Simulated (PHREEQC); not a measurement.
Ultrapure water in contact with air or piping: speciation

Synthetic water in mg/L, 9.7 °C, pH 5.78, pe 9.2:

```csv
constituent,mg/L
Na,0.0107
K,0.00206
Ca,0.0272
Mg,0.0124
Cl,0.0086
S(6) as SO4,0.0292
Alkalinity as HCO3,0.129
Cu(2),0.00322
```

Valence states are taken as typed.

Computed with PHREEQC (ion-association model, wateq4f.dat).

Task: Give the saturation index SI = log(IAP/K) of Cu(OH)2 (Cu(OH)2), Tenorite (CuO), before anything precipitates. Which could form?

Result: Cu(OH)2 -4.99; Tenorite -3.97. All of them are undersaturated. (pH 5.78.)

Away from 25 °C the constants follow the database's enthalpies or fits; those with neither stay at their 25 °C values.
